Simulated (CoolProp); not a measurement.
A simple Rankine cycle with R1234ze(Z): condensing at 321.15 K, boiler at 1.05 MPa, turbine inlet 366.9 K, turbine efficiency 0.8, pump efficiency 0.6, no recuperator. Each further row changes one setting.

Model: reference Helmholtz-energy equation of state, Akasaka 2019, in CoolProp.

| case | thermal efficiency (%) | net work (kJ/kg) | heat in (kJ/kg) | turbine exit temperature (K) | volume ratio over the turbine |
|---|---|---|---|---|---|
| as stated | 7.7 | … | 220 | 333.4 | 2.99 |
| turbine inlet 386.9 K | 7.7 | 18.7 | … | 355.2 | 2.92 |
| condensing temperature 313.15 K | 9.0 | … | 231 | 326.9 | 3.80 |
| boiler pressure 0.735 MPa | … | 12.1 | … | 346.6 | … |
| turbine efficiency 0.7 | 6.6 | … | 220 | 335.7 | 3.02 |

### Question
Some entries are withheld; supply them.

### Answer

- as stated, net work (kJ/kg): 16.8
- turbine inlet 386.9 K, heat in (kJ/kg): 243
- condensing temperature 313.15 K, net work (kJ/kg): 20.9
- boiler pressure 0.735 MPa, thermal efficiency (%): 5.3
- boiler pressure 0.735 MPa, heat in (kJ/kg): 228
- boiler pressure 0.735 MPa, volume ratio over the turbine: 2.01
- turbine efficiency 0.7, net work (kJ/kg): 14.6
